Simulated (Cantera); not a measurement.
Input (Python, Cantera):

```python
import numpy as np
import cantera as ct

gas = ct.Solution("gri30.yaml")
gas.TPX = 325, 990000, {'C2H6': 1, 'O2': 4.93, 'N2': 18.5}
flame = ct.FreeFlame(gas, width=0.008)
flame.set_refine_criteria(ratio=3, slope=0.08, curve=0.16)
flame.transport_model = "mixture-averaged"
flame.solve(loglevel=0, auto=True)
z, T = flame.grid, flame.T
thick = (T[-1] - T[0]) / np.gradient(T, z).max()
show = ['C2H6', 'O2', 'CH2CO', 'NO2', 'CH3', 'CH2O']
print(f"laminar burning velocity  {flame.velocity[0] * 100:.3f} cm/s")
print(f"burnt temperature         {T[-1]:.1f} K")
print(f"thermal thickness         {thick * 1e3:.4f} mm")
print(f"grid points               {len(z)}")
z0 = z[flame.heat_release_rate.argmax()]
print(f"{'z/mm':>9s}{'T/K':>9s}{'u/(m/s)':>9s}" + "".join(f"{s:>11s}" for s in show))
rows = []
for k in (-3, -2, -1.5, -1, -0.5, -0.25, 0, 0.25, 0.5, 1, 2, 4, 8):
    zz = z0 + k * thick
    rows.append([k * thick, np.interp(zz, z, T), np.interp(zz, z, flame.velocity),
                 *(np.interp(zz, z, flame.X[gas.species_index(s)]) for s in show)])
    print(f"{rows[-1][0] * 1e3:9.3f}{rows[-1][1]:9.1f}{rows[-1][2]:9.3f}" + "".join(f"{x:11.3e}" for x in rows[-1][3:]))
```

It prints:

```
laminar burning velocity  12.265 cm/s
burnt temperature         1923.0 K
thermal thickness         0.1046 mm
grid points               146
     z/mm      T/K  u/(m/s)       C2H6         O2      CH2CO        NO2        CH3       CH2O
   -0.314    325.6    0.123  4.092e-02  2.017e-01  2.600e-08  2.932e-10  1.894e-15  7.633e-08
   -0.209    332.2    0.126  4.086e-02  2.011e-01  6.611e-07  4.938e-09  1.437e-14  1.512e-06
   -0.157    356.4    0.135  4.058e-02  1.992e-01  5.002e-06  2.732e-08  1.936e-13  9.433e-06
   -0.105    485.9    0.185  3.828e-02  1.883e-01  5.370e-05  1.895e-07  3.110e-11  7.687e-05
   -0.052    913.8    0.353  2.583e-02  1.496e-01  3.772e-04  7.684e-07  1.764e-07  4.140e-04
   -0.026   1270.6    0.495  1.138e-02  1.147e-01  7.886e-04  7.054e-07  3.528e-05  7.435e-04
    0.000   1633.4    0.638  3.941e-04  7.861e-02  7.899e-04  8.311e-08  1.791e-04  2.919e-04
    0.026   1791.5    0.697  1.396e-07  6.422e-02  6.170e-05  3.277e-08  6.591e-06  8.342e-06
    0.052   1852.1    0.717  4.040e-11  6.005e-02  2.184e-06  3.788e-08  1.742e-07  1.875e-07
    0.105   1897.4    0.732  3.852e-16  5.758e-02  5.493e-09  4.191e-08  3.889e-10  3.633e-10
    0.209   1917.3    0.739  3.416e-21  5.676e-02  3.108e-12  3.149e-08  6.393e-13  1.137e-12
    0.418   1922.5    0.741  1.801e-24  5.662e-02  9.420e-14  2.212e-08  1.484e-13  2.473e-13
    0.836   1923.0    0.741  4.797e-25  5.661e-02  9.151e-15  2.234e-08  8.785e-14  1.448e-13
```

Cantera simulation using GRI-Mech 3.0 (53 species, 325 reactions); the numbers are that mechanism's predictions, not measurements. Burning velocities carry a grid error of a few per cent, more on coarse grids.
